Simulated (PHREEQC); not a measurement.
0.47 g of hydrous ferric oxide (600 m²/g; 0.2 weak and 0.005 strong sites per Fe, Dzombak-Morel constants, diffuse double layer) in 1 kg of water with 0.1 mol/kgw of an inert sodium salt and 0.00032 mol/kgw BaCl2 and 0.00089 mol/kgw MgCl2, at 25 °C; the pH is set by adding NaOH or the inert anion's acid. Oxygen is held at 0.21 atm. CO2 from the air is kept out. Precipitation was switched off in this run.

The series has 13 steps of pH, from 4 to 12.

The numbers come from PHREEQC with the ion-association model, wateq4f.dat.

### Question
Near which pH is half of the Mg sorbed, and on which side is more sorbed?

### Answer
Near pH 9.1, with more sorbed at higher pH.

Along this series the solution becomes supersaturated in solids that the run did not let form, among them Brucite. Complexes and solids missing from the database can't appear.
